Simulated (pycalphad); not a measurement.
Effect of Zr content in Si-Zr

Source of the numbers: pycalphad with the COST 507 light-alloy database (1999); pressure 1 atm. These are 1990s assessments: newer ones move some temperatures and phases. Amounts are mole fractions of atoms. Kinetics are ignored, which matters at the lower temperatures.

```csv
alloy,liquidus (°C),first solid,solidus (°C),phases at 327 °C
Si-15.68Zr (at.%),1601,SI2ZR,1361,"DIAMOND_A4 0.53, SI2ZR 0.47"
Si-31.35Zr (at.%),2021,SIZR,1361,"SI2ZR 0.94, DIAMOND_A4 0.06"
Si-62.7Zr (at.%),2220,SI4ZR5,1927,"SI2ZR3 0.60, SIZR2 0.40"
Si-94.05Zr (at.%),(withheld),(withheld),(withheld),(withheld)
```

Problem. Complete the blanks.

Solution. 
- Si-94.05Zr (at.%), liquidus (°C): 1665
- Si-94.05Zr (at.%), first solid: BCC_A2
- Si-94.05Zr (at.%), solidus (°C): 1541
- Si-94.05Zr (at.%), phases at 327 °C: HCP_A3 0.76, SIZR3 0.24

Database names, with the compositions (at.%) that they take in these runs: SI2ZR: Si 67 Zr 33; SIZR: Si 50 Zr 50; SIZR2: Zr 67 Si 33; SI2ZR3: Zr 60 Si 40; SIZR3: Zr 75 Si 25. BCC_A2 is bcc; HCP_A3 is hcp; DIAMOND_A4 is diamond (Si).
